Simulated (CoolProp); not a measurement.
The fluid at 300.52 K and 3.76 MPa is throttled through a valve to 1.43 MPa with no heat exchange. The same conditions are run with several fluids, on thermodynamics alone (safety and materials aside).

Computed with CoolProp (reference Helmholtz-energy equation of state of each fluid (CF4 (R14): Platzer 1990; dry air: Lemmon 2000; CHF3 (R23): Penoncello 2003; oxygen: Schmidt 1985; methane: Setzmann 1991)). The equations of Platzer and Polt are older, rougher fits. Blends and air are pseudo-pure fits.

```json
[
 {"fluid": "CF4 (R14)", "temperature change (K)": "(withheld)", "final density (kg/m³)": "56.1"},
 {"fluid": "dry air", "temperature change (K)": "(withheld)", "final density (kg/m³)": "16.9"},
 {"fluid": "CHF3 (R23)", "temperature change (K)": "-37.0", "final density (kg/m³)": "56.9"},
 {"fluid": "oxygen", "temperature change (K)": "-6.0", "final density (kg/m³)": "18.9"},
 {"fluid": "methane", "temperature change (K)": "-10.0", "final density (kg/m³)": "(withheld)"}
]
```

Q: Complete the blanks.

A: 
- CF4 (R14), temperature change (K): -13.1
- dry air, temperature change (K): -4.9
- methane, final density (kg/m³): 9.76

Above 300 K oxygen's equation is extrapolated.
